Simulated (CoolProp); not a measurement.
The fluid at 355.31 K and 0.329 MPa is compressed adiabatically to 1.23 MPa with isentropic efficiency 0.8. The same conditions are run with several fluids, on thermodynamics alone (safety and materials aside).

Values from CoolProp's reference Helmholtz-energy equation of state of each fluid (methane: Setzmann 1991; fluoroethane (R161): Wu 2012; R124: de Vries 1995; R1234ze(E): Thol 2016; R227EA: Lemmon 2016).

| fluid | work (kJ/kg) | final temperature (K) | final density (kg/m³) |
|---|---|---|---|
| methane | 349 | 489.5 | 4.85 |
| fluoroethane (R161) | (withheld) | (withheld) | 17.5 |
| R124 | 34.7 | 404.8 | 56.5 |
| R1234ze(E) | 41.9 | 404.5 | 46.5 |
| R227EA | 27.3 | (withheld) | 74.0 |

Q: Some entries are withheld; supply them.

A: 
- fluoroethane (R161), work (kJ/kg): 105
- fluoroethane (R161), final temperature (K): 429.9
- R227EA, final temperature (K): 392.2
